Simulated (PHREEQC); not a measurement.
Predominance of S at 10 °C: total S 0.0003 mol/kgw, in an inert sodium salt; pH is set by adding NaOH or an inert acid, and the ionic strength runs from 0.10 to 0.23 mol/kgw over the map. No CO2 enters from the air. The second axis is pe, inside the stability field of water, with full redox equilibrium. Solids allowed: Mirabilite, Sulfur. Others were left out. The polysulfide entries of wateq4f.dat were taken out for this run. Each point names the form that holds most of the S.

All values are PHREEQC results (ion-association model, wateq4f.dat), not measurements.

Question: At pe = -2, how does the predominant form change with pH (grid from 3 to 13, step 1)?

Answer: H2S (aq) at pH 3 to 5; SO4-2 at pH 6 to 13.

Question: At pe = 14, how does the predominant form change with pH (grid from 1 to 7, step 1)?

Answer: HSO4- at pH 1; SO4-2 at pH 2 to 7.

Phases and species missing from the database can't appear, and slow reactions may keep a real system off this map. Constants without temperature data keep their 25 °C values here.
